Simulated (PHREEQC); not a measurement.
## Brackish or sea water: speciation

Model water analysis in mg/kgw, 25 °C, pH 7.4: Na 7520; K 0.252; Ca 150; Mg 220; Cl 8350; S(6) as SO4 4800; Alkalinity as HCO3 129; Ba 8.25; Si as SiO2 10.9.

Valence states are taken as typed.

Equilibrium calculation in PHREEQC: Pitzer model, pitzer.dat.

Q: Give the saturation index SI = log(IAP/K) of Mirabilite (Na2SO4:10H2O), Brucite (Mg(OH)2), Gypsum (CaSO4:2H2O), Barite (BaSO4), Kieserite (MgSO4:H2O), before anything precipitates. Which could form?

A: Mirabilite -2.23; Brucite -5.03; Gypsum -0.69; Barite +2.72; Kieserite -4.58. Supersaturated: Barite. (pH 7.40.)
